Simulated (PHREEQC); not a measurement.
0.039 g of hydrous ferric oxide (600 m²/g; 0.2 weak and 0.005 strong sites per Fe, Dzombak-Morel constants, diffuse double layer) in 1 kg of water with 0.01 mol/kgw of an inert sodium salt and 4.9e-07 mol/kgw NaH2PO4 and 2.5e-07 mol/kgw CdCl2, at 25 °C; the pH is set by adding NaOH or the inert anion's acid. O2 is buffered at 0.21 atm. CO2 from the air is kept out. Precipitation was switched off in this run.

Base run: PHREEQC, ion-association model, wateq4f.dat. Each further column changes one thing. The table gives P sorbed (%).

```
pH    base  no electrostatic term (-no_edl)  background salt from 0.01 to 0.001 mol/kgw  oxide from 0.039 to 0.2 g/kgw
---  -----  -------------------------------  ------------------------------------------  -----------------------------
3    100.0                             66.1                                       100.0                          100.0
4.5  100.0                             69.5                                       100.0                          100.0
5.5  100.0                                …                                       100.0                          100.0
7     99.9                             92.7                                        99.9                          100.0
8.5   71.1                                …                                        74.9                           92.8
9.5    3.7                                …                                           …                           16.4
11     0.0                              9.5                                         0.0                            0.1
```

Question: What belongs in the gaps?

Answer: 
- 5.5, no electrostatic term (-no_edl): 74.8
- 8.5, no electrostatic term (-no_edl): 91.3
- 9.5, no electrostatic term (-no_edl): 74.4
- 9.5, background salt from 0.01 to 0.001 mol/kgw: 3.6

H3PO4, which wateq4f.dat lacks, is added to it with the constant of phreeqc.dat. The database has no phosphate complexes of Cd. The oxide is taken as insoluble; below pH 4 it would dissolve.
